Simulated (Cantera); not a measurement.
What does this Cantera script print?

```python
import numpy as np
import cantera as ct

gas_names = """
    CH3 H2S C3H8 H CS2 C2H2,acetylene
""".split()
cond_names = """
    Ni3S4(s) Ni3S2(I) Ni3S2(II) Ni3S2(L) Ni(cr) Ni(L)
""".split()


def load(file, names, dense=False):
    # The tables refer to 1 bar. Condensed volumes are neglected.
    table = {s.name: s for s in ct.Species.list_from_file(file)}
    out = []
    for n in names:
        d = dict(table[n].input_data)
        d["thermo"] = dict(d["thermo"], **{"reference-pressure": 1e5})
        if dense:
            d["equation-of-state"] = {"model": "constant-volume", "density": "1e6 g/cm^3"}
        out.append(ct.Species.from_dict(d))
    return out


species = {s.name: s for s in load("nasa_gas.yaml", gas_names) + load("nasa_condensed.yaml", cond_names)}
# Each term lists the table entries of one substance; the one whose range holds T is used.
reactions = {
    'Ni3S4 + 12 CH3(g) = 2 H2S(g) + 4 C3H8(g) + Ni3S2':
        [(-1, ['Ni3S4(s)']), (-12, ['CH3']), (2, ['H2S']), (4, ['C3H8']), (1, ['Ni3S2(I)', 'Ni3S2(II)', 'Ni3S2(L)'])],
    '6 Ni + 2 H(g) + 2 CS2(g) = 2 Ni3S2 + C2H2(g)':
        [(-6, ['Ni(cr)', 'Ni(L)']), (-2, ['H']), (-2, ['CS2']), (2, ['Ni3S2(I)', 'Ni3S2(II)', 'Ni3S2(L)']), (1, ['C2H2,acetylene'])],
}


def pick(names, T):
    return next(species[n] for n in names if species[n].thermo.min_temp <= T <= species[n].thermo.max_temp)


results = []
for label, terms in reactions.items():
    print(label)
    print("     T/K   dH/kJ  dS/(J/K)   dG/kJ   log10 K")
    for T in [300, 373, 398, 423, 448, 473, 498, 523, 548, 573, 598]:
        used = [(nu, pick(names, T)) for nu, names in terms]
        dH = sum(nu * s.thermo.h(T) for nu, s in used) / 1e6
        dS = sum(nu * s.thermo.s(T) for nu, s in used) / 1e3
        dG = dH - T * dS / 1e3
        logK = -dG * 1e6 / (ct.gas_constant * T * np.log(10))
        results.append((label, T, dH, dS, dG, logK, [s.name for _, s in used]))
        print(f"{T:8g} {dH:8.1f} {dS:8.1f} {dG:8.1f} {logK:8.2f}")
```

It prints:

```
Ni3S4 + 12 CH3(g) = 2 H2S(g) + 4 C3H8(g) + Ni3S2
     T/K   dH/kJ  dS/(J/K)   dG/kJ   log10 K
     300  -2138.0   -888.8  -1871.3   325.82
     373  -2147.6   -917.4  -1805.3   252.81
     398  -2150.4   -924.8  -1782.3   233.91
     423  -2153.0   -931.2  -1759.1   217.22
     448  -2155.4   -936.7  -1735.8   202.38
     473  -2157.6   -941.5  -1712.3   189.09
     498  -2159.6   -945.6  -1688.7   177.12
     523  -2161.4   -949.2  -1665.0   166.29
     548  -2163.1   -952.3  -1641.2   156.44
     573  -2164.6   -955.0  -1617.4   147.44
     598  -2166.0   -957.3  -1593.5   139.19
6 Ni + 2 H(g) + 2 CS2(g) = 2 Ni3S2 + C2H2(g)
     T/K   dH/kJ  dS/(J/K)   dG/kJ   log10 K
     300   -874.4   -416.0   -749.5   130.50
     373   -875.0   -418.1   -719.1   100.70
     398   -875.3   -418.7   -708.6    93.00
     423   -875.5   -419.2   -698.2    86.21
     448   -875.7   -419.6   -687.7    80.18
     473   -875.8   -420.0   -677.2    74.78
     498   -876.0   -420.4   -666.7    69.93
     523   -876.2   -420.8   -656.2    65.53
     548   -876.5   -421.3   -645.6    61.54
     573   -876.9   -421.9   -635.1    57.89
     598   -877.4   -422.9   -624.5    54.55
```

Standard-state values (1 bar) from the NASA 1993 polynomials, evaluated with Cantera. Condensed species are held in their standard states even where they would react or evaporate.
